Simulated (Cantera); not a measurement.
**Equilibrium for silicon carbide growth: (CH3)2SiCl2 + CH4 + H2 + C2H4**

Feed: 1 mol (CH3)2SiCl2, 0.16 mol CH4, a varied amount of H2, 0.31 mol C2H4, held at 133 Pa.

Equilibrium computed with Cantera from the NASA thermochemical tables; the gas is ideal and each condensed phase is pure. Candidate condensed phases: C, C6H6, C7H8, C8H18, Si, SiC; 109 gas species. The feed counts by its element totals alone. The tables' values for SiCl3 are old estimates. Equilibrium is a limit: real reactors are often held back by kinetics, nucleation or transport.

Stable condensed phases:

```
T in °C \ n(H2) in mol
         3.8 6.7  12  21  36  64 110 200 350 610
   2275    A   A   A   A   A   A   B   B   B   B
   2200    A   A   A   A   A   A   A   B   B   B
   2125    A   A   A   A   A   A   A   A   B   B
   2050    A   A   A   A   A   A   A   A   B   B
   1975    C   A   A   A   A   A   A   A   A   B
   1900    C   C   C   C   A   A   A   A   A   A
   1825    C   C   C   C   C   C   A   A   A   A
   1750    C   C   C   C   C   C   C   C   A   A
   1675    C   C   C   C   C   C   C   C   C   C
   1600    C   C   C   C   C   C   C   C   C   C
   1525    C   C   C   C   C   C   C   C   C   C
   1450    C   C   C   C   C   C   C   C   C   C
   1375    C   C   C   C   C   C   C   C   C   C
   1300    C   C   C   C   C   C   C   C   C   C
```

A: C; B: gas only; C: C + SiC.
